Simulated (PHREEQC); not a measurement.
0.01 mol of Hematite (Fe2O3) is brought to equilibrium with 1 kg of water holding 0.1 mol/kgw NaCl, at 25 °C, the pH being set by adding NaOH or HCl. Oxygen is held at 0.21 atm. CO2 from the air is kept out. Names ending in (a), (am) or -a are amorphous solids. Only these solids could form: Hematite, Fe(OH)3(a).

All values are PHREEQC results (ion-association model, phreeqc.dat), not measurements.

```csv
pH,dissolved Fe (mol/kgw),FeOH+2 (mol/kgw)
3,3.27e-10,1.71e-10
3.83,8.11e-12,3.73e-12
4.67,…,7.79e-14
6.33,…,0
7.17,0,0
8,0,0
8.83,0,0
9.67,…,0
11.33,6.73e-13,0
12.17,…,0
13,3.32e-11,0
```

Q: What belongs in the gaps?

A: 
- 4.67, dissolved Fe (mol/kgw): 6.55e-13
- 6.33, dissolved Fe (mol/kgw): 1.52e-14
- 9.67, dissolved Fe (mol/kgw): 1.73e-14
- 12.17, dissolved Fe (mol/kgw): 4.69e-12
